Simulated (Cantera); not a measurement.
Input (Python, Cantera) and output of one run.

```python
import numpy as np
import cantera as ct

gas_names = """
    C CF CF2 CF3 CF4 CH CHF3 CH2 CH2F2 CH3 CH3F CH4 C2 C2F2 C2F4 C2H C2HF C2H2,acetylene C2H2,vinylidene
    C2H3,vinyl C2H4 C2H5 C2H6 C3 C3H3,propargyl C3H4,allene C3H4,propyne C3H4,cyclo- C3H5,allyl
    C3H6,propylene C3H6,cyclo- C3H7,n-propyl C3H7,i-propyl C3H8 C4 C4H2 C4H4,1,3-cyclo- C4H6,butadiene
    C4H6,2-butyne C4H6,cyclo- C4H8,1-butene C4H8,cis2-buten C4H8,tr2-butene C4H8,isobutene C4H8,cyclo-
    C4H9,n-butyl C4H9,i-butyl C4H9,s-butyl C4H9,t-butyl C4H10,isobutane C4H10,n-butane C5 C5H6,1,3cyclo-
    C5H8,cyclo- C5H10,1-pentene C5H10,cyclo- C5H11,pentyl C5H11,t-pentyl C5H12,n-pentane C5H12,i-pentane
    CH3C(CH3)2CH3 C6H2 C6H5,phenyl C6H6 C6H10,cyclo- C6H12,1-hexene C6H12,cyclo- C6H13,n-hexyl
    C7H7,benzyl C7H8 C7H14,1-heptene C7H15,n-heptyl C7H16,n-heptane C8H8,styrene C8H10,ethylbenz
    C8H16,1-octene C8H17,n-octyl C8H18,isooctane C8H18,n-octane C9H19,n-nonyl C10H8,naphthale
    C10H21,n-decyl C12H9,o-bipheny C12H10,bipheny F F2 H HF H2 H2F2 H3F3 H4F4 H5F5 H6F6 H7F7
""".split()
cond_names = """
    C(gr) C6H6(L) C7H8(L) C8H18(L),n-octa
""".split()


def load(file, names, dense=False):
    # The tables refer to 1 bar. Condensed volumes are neglected.
    table = {s.name: s for s in ct.Species.list_from_file(file)}
    out = []
    for n in names:
        d = dict(table[n].input_data)
        d["thermo"] = dict(d["thermo"], **{"reference-pressure": 1e5})
        if dense:
            d["equation-of-state"] = {"model": "constant-volume", "density": "1e6 g/cm^3"}
        out.append(ct.Species.from_dict(d))
    return out


gas = ct.Solution(thermo="ideal-gas", species=load("nasa_gas.yaml", gas_names))
cond = {s.name: ct.Solution(thermo="fixed-stoichiometry", species=[s], name=s.name)
        for s in load("nasa_condensed.yaml", cond_names, dense=True)}
atoms = {
    'CH3F': {'C': 1, 'H': 3, 'F': 1},
    'H2': {'H': 2},
}
top_T = {'C(gr)': 4500}  # K; cautious upper limits of use, not melting points


def equilibrate(T, P, feed):
    n = {}
    for name, mol in feed.items():
        for a, k in atoms[name].items():
            n[a] = n.get(a, 0.0) + k * mol
    gas.TPX = T, P, n
    mass = sum(n.values()) * gas.mean_molecular_weight
    gas.equilibrate("TP")
    valid = [c for c in cond.values() if c.min_temp <= T <= top_T.get(c.name, c.max_temp)]
    mix = ct.Mixture([(gas, mass / gas.mean_molecular_weight)] + [(c, 0.0) for c in valid])
    mix.T, mix.P = T, P
    mix.equilibrate("TP", solver="vcs", rtol=1e-11, max_steps=5000)
    return mix


results = []
feed = {'CH3F': 1, 'H2': 0.13}  # mol
P = 1000  # Pa
for T in [2773, 2823, 2873, 2923, 2973, 3023, 3073, 3123, 3173, 3223, 3273]:
    mix = equilibrate(T, P, feed)
    results.append((T, P, feed, dict(zip(mix.species_names, mix.species_moles))))

top = {s: max(r[3][s] / sum(r[3][g] for g in gas_names) for r in results) for s in gas_names}
cols = sorted((s for s in top if top[s] > 1e-05), key=lambda s: -top[s])[:8]
seen = [c for c in cond_names if any(r[3].get(c, 0) > 1e-12 for r in results)]
print("log10 of partial pressures in bar; condensed amounts in mol")
print(f"{'T/K':>10s}" + "".join(f"{s[:9]:>10s}" for s in cols + seen))
for T, P, feed, n in results:
    ng = sum(n[g] for g in gas_names)
    print(f"{T:10.4g}" + "".join(f"{np.log10(max(n[s] / ng * P / 1e5, 1e-99)):10.3f}" for s in cols)
          + "".join(f"{n.get(c, 0):10.4g}" for c in seen))
```

Result:

```
log10 of partial pressures in bar; condensed amounts in mol
       T/K         H        HF        H2        C3         F         C        C2       C2H     C(gr)
      2773    -2.437    -2.421    -2.617    -4.646    -4.643    -5.311    -5.659    -4.872    0.9324
      2823    -2.392    -2.435    -2.680    -4.379    -4.504    -5.073    -5.387    -4.718    0.9079
      2873    -2.354    -2.450    -2.750    -4.121    -4.366    -4.843    -5.125    -4.575    0.8676
      2923    -2.322    -2.468    -2.830    -3.872    -4.230    -4.622    -4.872    -4.442    0.7994
      2973    -2.298    -2.488    -2.920    -3.632    -4.096    -4.408    -4.628    -4.320    0.6826
      3023    -2.282    -2.514    -3.022    -3.400    -3.965    -4.201    -4.391    -4.210    0.4806
      3073    -2.276    -2.548    -3.140    -3.176    -3.837    -4.001    -4.163    -4.113    0.1263
      3123    -2.265    -2.574    -3.241    -3.129    -3.713    -3.864    -4.055    -4.126         0
      3173    -2.251    -2.596    -3.335    -3.145    -3.592    -3.751    -3.992    -4.177         0
      3223    -2.240    -2.623    -3.430    -3.166    -3.477    -3.644    -3.934    -4.233         0
      3273    -2.231    -2.654    -3.526    -3.192    -3.369    -3.542    -3.882    -4.293         0
```

Cantera equilibrium calculation (NASA polynomials, part measured and part estimated; ideal gas, pure solids and liquids).
